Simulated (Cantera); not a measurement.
Predominance diagram of Fe at 950 K against the partial pressures of O2 and SO2 (log10, bar). Source: NASA polynomial tables (part measured, part estimated), evaluated in Cantera. Candidates: Fe(α), FeO(s), FeS(s), FeSO4(s), FeS2(s), Fe2O3(s), Fe2(SO4)3(s), Fe3O4(s). Only these pure phases compete in this equilibrium. FeO, FeS: taken at fixed stoichiometry.

```
log p(SO2) \ log p(O2)
        columns: -37, -34.9, -32.9, -30.8, -28.8, -26.7, -24.7, -22.6, -20.6, -18.5, -16.4, -14.4, -12.3, -10.3, -8.2, -6.2, -4.1, -2.1, 0
      0  A A A A A A A A A A A B B C C C C D D
   -1.2  A A A A A A A A A A E B B C C C C C D
   -2.3  A A A A A A A A A F B B B C C C C C C
   -3.5  A A A A A A A A A E B B B C C C C C C
   -4.6  A A A A A A A A F E B B B C C C C C C
   -5.8  A A A A A A A A E B B B B C C C C C C
   -6.9  A A A A A A A F E B B B B C C C C C C
   -8.1  A A A A A A A E E B B B B C C C C C C
   -9.2  A A A A A A E E G B B B B C C C C C C
  -10.4  A A A A A A E E G B B B B C C C C C C
  -11.5  A A A A A E E E G B B B B C C C C C C
  -12.7  A A A A F E E G G B B B B C C C C C C
  -13.8  A A A A E E E G G B B B B C C C C C C
    -15  A A A F E E H G G B B B B C C C C C C
```

A: out of reach (another gas would pass 10 bar, or a non-metal would condense); B: Fe3O4(s); C: Fe2O3(s); D: Fe2(SO4)3(s); E: FeS(s); F: FeS2(s); G: FeO(s); H: Fe(α).
